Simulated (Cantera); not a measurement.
Standard-state values (1 bar) from the NASA 1993 polynomials, evaluated with Cantera. Values are per mole of reaction as written; species without (g) are pure solids or liquids, kept so even where they would boil at 1 bar.

3 Cr2O3 + 3 N2O(g) → 6 CrN + 4 O3(g)

```
T (K)  ΔH° (kJ)  ΔS° (J/K)  ΔG° (kJ)  log10 K
-----  --------  ---------  --------  -------
1150        [?]        [?]       [?]      [?]
1175        [?]        [?]       [?]      [?]
1200     3020.0      274.4    2690.7  -117.12
1225        [?]        [?]       [?]      [?]
1250     3019.6      274.0    2677.0  -111.86
1275     3019.3      273.9    2670.2  -109.39
1300     3019.1      273.7    2663.3  -107.01
1325        [?]        [?]       [?]      [?]
```

Fill in the missing entries.


- 1150, ΔH° (kJ): 3020.5
- 1150, ΔS° (J/K): 274.8
- 1150, ΔG° (kJ): 2704.4
- 1150, log10 K: -122.84
- 1175, ΔH° (kJ): 3020.2
- 1175, ΔS° (J/K): 274.6
- 1175, ΔG° (kJ): 2697.6
- 1175, log10 K: -119.92
- 1225, ΔH° (kJ): 3019.8
- 1225, ΔS° (J/K): 274.2
- 1225, ΔG° (kJ): 2683.8
- 1225, log10 K: -114.44
- 1325, ΔH° (kJ): 3018.9
- 1325, ΔS° (J/K): 273.6
- 1325, ΔG° (kJ): 2656.5
- 1325, log10 K: -104.72
